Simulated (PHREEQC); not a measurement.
PHREEQC input (ion-association model, wateq4f.dat):

```
SOLUTION 1
  temp 61
  units mol/kgw
  pH 7 charge
  Cl 0.104064
  Cu(2) 0.052
END
```

Output:

```
Initial solution 1.

-----------------------------Solution composition------------------------------

	Elements           Molality       Moles

	Cl                1.041e-01   1.041e-01
	Cu(2)             5.200e-02   5.200e-02

----------------------------Description of solution----------------------------

                                       pH  =   3.931      Charge balance
                                       pe  =   4.000
                        Activity of water  =   0.998
                 Ionic strength (mol/kgw)  =   1.250e-01
                       Mass of water (kg)  =   1.000e+00
                 Total alkalinity (eq/kg)  =  -6.400e-05
                       Temperature (°C)  =  61.00
                  Electrical balance (eq)  =   1.267e-13
 Percent error, 100*(Cat-|An|)/(Cat+|An|)  =   0.00
                               Iterations  =   7
                                  Total H  = 1.110127e+02
                                  Total O  = 5.550630e+01

----------------------------Distribution of species----------------------------

                                               Log       Log       Log    mole V
   Species          Molality    Activity  Molality  Activity     Gamma  cm³/mol

   H+              1.453e-04   1.171e-04    -3.838    -3.931    -0.094      0.00
   OH-             1.143e-09   8.339e-10    -8.942    -9.079    -0.137     (0)
   H2O             5.551e+01   9.976e-01     1.744    -0.001     0.000     18.33
Cl            1.041e-01
   Cl-             8.832e-02   6.473e-02    -1.054    -1.189    -0.135     (0)
   CuCl+           1.471e-02   1.087e-02    -1.832    -1.964    -0.131     (0)
   CuCl2           5.196e-04   5.348e-04    -3.284    -3.272     0.013     (0)
   CuCl3-          2.936e-07   2.170e-07    -6.532    -6.664    -0.131     (0)
   CuCl4-2         4.537e-10   1.481e-10    -9.343    -9.829    -0.486     (0)
Cu(2)         5.200e-02
   Cu+2            3.669e-02   1.294e-02    -1.435    -1.888    -0.453     (0)
   CuCl+           1.471e-02   1.087e-02    -1.832    -1.964    -0.131     (0)
   CuCl2           5.196e-04   5.348e-04    -3.284    -3.272     0.013     (0)
   Cu2(OH)2+2      3.987e-05   1.291e-05    -4.399    -4.889    -0.490     (0)
   CuOH+           1.492e-06   1.103e-06    -5.826    -5.958    -0.131     (0)
   CuCl3-          2.936e-07   2.170e-07    -6.532    -6.664    -0.131     (0)
   Cu(OH)2         1.907e-08   1.963e-08    -7.720    -7.707     0.013     (0)
   CuCl4-2         4.537e-10   1.481e-10    -9.343    -9.829    -0.486     (0)
   Cu(OH)3-        1.336e-17   1.008e-17   -16.874   -16.997    -0.122     (0)
   Cu(OH)4-2       5.290e-26   1.713e-26   -25.277   -25.766    -0.490     (0)
H(0)          1.370e-19
   H2              6.849e-20   7.049e-20   -19.164   -19.152     0.013     (0)
O(0)          0.000e+00
   O2              0.000e+00   0.000e+00   -43.724   -43.712     0.013     (0)

------------------------------Saturation indices-------------------------------

  Phase               SI** log IAP   log K(334 K,   1 atm)

  Atacamite         0.96      6.83    5.86  Cu2(OH)3Cl
  Cu(OH)2          -1.46      5.97    7.44  Cu(OH)2
  H2(g)           -15.86    -19.15   -3.29  H2
  H2O(g)           -0.68     -0.00    0.68  H2O
  Melanothallite   -7.02     -4.27    2.76  CuCl2
  O2(g)           -40.64    -43.71   -3.07  O2
  Tenorite         -0.44      5.97    6.42  CuO

**For a gas, SI = log10(fugacity). Fugacity = pressure * phi / 1 atm.
  For ideal gases, phi = 1.
```

This is a speciation only: nothing precipitates in the calculation. Saturation is exceeded, for instance for Atacamite; the values hold only as long as no solid forms. Complexes and solids missing from the database can't appear. Constants without temperature data keep their 25 °C values here. Rows of some solids may be left out of the saturation table. The pe isn't typed and stays at its default of 4, so the indices of metals, sulfur and redox gases mean little. Solids whose constants lack an enthalpy keep their 25 °C log K in the table.
